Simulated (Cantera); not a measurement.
Input: 1 mol Fe, 23 mol CO, 0.39 mol NH₃, at 1273 K and 34000 Pa.

Equilibrium computed with Cantera from the NASA thermochemical tables; the gas is ideal and each condensed phase is pure. Candidate condensed phases: C, C₆H₆, C₇H₈, C₈H₁₈, Fe, Fe(CO)₅, FeO, Fe(OH)₂, Fe(OH)₃, Fe₂O₃, Fe₃O₄, H₂O; 140 gas species. Condensed phases not in the tables: cementite and carbon dissolved in iron. Kinetics and transport are ignored.

Base state: CO 0.965, H₂ 0.0246, N₂ 0.00822, CO₂ 0.00227, H₂O 9.58e-5 (mole fractions); condensed: C(graphite) + Fe(γ).

Q: What changes in the equilibrium state with this change: pressure from 34000 Pa to 170 Pa?

A: 
| species | before | after |
|---|---|---|
| CO | 0.965 | 0.967 |
| H₂ | 0.0246 | 0.0246 |
| N₂ | 0.00822 | 0.00820 |
| CO₂ | 0.00227 | 1.14e-5 |
| H₂O | 9.58e-5 | 4.81e-7 |
| C(graphite), mol | 0.0561 | 0 |
| Fe(γ), mol | 1.00 | 1.000 |
